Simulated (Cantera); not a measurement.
Input: 1 mol SiC, 4.4 mol N2, 0.0048 mol CO2, at 1.10 mbar.

These are equilibrium values from Cantera (NASA tables, ideal gas, pure condensed phases), not measurements of a reactor. Candidate condensed phases: C, Si, SiC, SiO2, Si2N2O, Si3N4; 34 gas species. Equilibrium is a limit: real reactors are often held back by kinetics, nucleation or transport.

Task: At 1673 K, list the 4 most abundant gas species with their mole fractions, and the condensed phases.

Result: N2 0.998, CO 0.00166, SiO 0.000520, Si 4.65e-5. Condensed: SiC(s).
